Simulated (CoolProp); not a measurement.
The fluid at 293.15 K and 0.788 MPa is compressed adiabatically to 2.14 MPa with isentropic efficiency 0.8. The same conditions are run with several fluids, on thermodynamics alone (safety and materials aside).

Computed with CoolProp (reference Helmholtz-energy equation of state of each fluid (ethylene: Smukala 2000; oxygen: Schmidt 1985; ethane: Bücker 2006; nitrogen: Span 2000; CHF3 (R23): Penoncello 2003)).

### Question
Rank ethylene, oxygen, ethane, nitrogen, CHF3 (R23) by work (kJ/kg), highest first.

### Answer
nitrogen (126), ethylene (113), oxygen (110), ethane (101), CHF3 (R23) (43.6)

```csv
fluid,final temperature (K),final density (kg/m³)
ethylene,368.3,20.9
oxygen,411.7,20.0
ethane,355.8,24.1
nitrogen,414.3,17.3
CHF3 (R23),357.6,55.3
```

Above 300 K oxygen's equation is extrapolated.
